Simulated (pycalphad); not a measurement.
All values are pycalphad results on the COST 507 light-alloy database (1999) (1 atm), not direct measurements. The database dates from 1999; later assessments differ in places, in temperatures and in the compounds included. Diffusion is slow at the low end, where real alloys seldom reach equilibrium.

### Question
Which phases does Si-71 at.% V hold at 1088 K, with what compositions and amounts?

### Answer
SI3V5 with 62.5 at.% V and SIV3 with 75.0 at.% V. The lever rule gives (71 − 62.5)/(75.0 − 62.5) = 0.68 of SIV3 and 0.32 of SI3V5.

### Question
Which phases does Si-29 at.% V hold at 931 K, with what compositions and amounts?

### Answer
diamond (Si) with none at.% V and SI2V with 33.3 at.% V. The lever rule gives (29 − 0.0)/(33.3 − 0.0) = 0.87 of SI2V and 0.13 of diamond (Si).

### Question
Which phases does Si-97 at.% V hold at 853 K, with what compositions and amounts?

### Answer
SIV3 with 76.7 at.% V and bcc with 99.84 at.% V. The lever rule gives (97 − 76.7)/(99.8 − 76.7) = 0.88 of bcc and 0.12 of SIV3.

### Question
Which phases does Si-78 at.% V hold at 500 K, with what compositions and amounts?

### Answer
SIV3 with 75.1 at.% V and bcc with >99.99 at.% V. The lever rule gives (78 − 75.1)/(100.0 − 75.1) = 0.12 of bcc and 0.88 of SIV3.

Database names, with the compositions (at.%) that they take in these runs: SI3V5: V 62 Si 38; SIV3: V 75-80 Si 20-25; SI2V: Si 67 V 33. An entry "none" or "no" means that the model of the phase leaves that element out.
